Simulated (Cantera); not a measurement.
Mixture: 2.72 % C₂H₄, 20.4 % O₂, 76.8 % N₂, at 1200000 Pa, adiabatic and at constant volume. Ignition delay is the time to a rise of 400 K.

Model: GRI-Mech 3.0 (53 species, 325 reactions), integrated in Cantera. GRI-Mech 3.0 was tuned for natural gas; its chemistry of ethylene as a main component is partial and can be far from experiment. The pressure lies above the range GRI-Mech 3.0 was tuned for (to about 10 atm).

### Question
Predict: delay at 1000 K; delay at 1150 K; delay at 1300 K; delay at 1450 K; apparent activation energy between 1375 and 1525 K.

### Answer
```
Property                                                 Value
--------------------------------------------------  ----------
delay at 1000 K                                        72.1 ms
delay at 1150 K                                        3.47 ms
delay at 1300 K                                       0.119 ms
delay at 1450 K                                        10.7 µs
apparent activation energy between 1375 and 1525 K  180 kJ/mol
```
